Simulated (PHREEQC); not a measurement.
3.7 g of hydrous ferric oxide (600 m²/g; 0.2 weak and 0.005 strong sites per Fe, Dzombak-Morel constants, diffuse double layer) in 1 kg of water with 0.01 mol/kgw of an inert sodium salt and 0.00024 mol/kgw SrCl2 and 8.7e-05 mol/kgw CdCl2, at 25 °C; the pH is set by adding NaOH or the inert anion's acid. O2 is buffered at 0.21 atm. CO2 from the air is kept out. Nothing may precipitate in this run.

The series has 13 steps of pH, from 4 to 10.

All values are PHREEQC results (ion-association model, wateq4f.dat), not measurements.

Near which pH is half of the Sr sorbed, and on which side is more sorbed?

Near pH 8.1, with more sorbed at higher pH.

Near which pH is half of the Cd sorbed, and on which side is more sorbed?

Near pH 5.7, with more sorbed at higher pH.
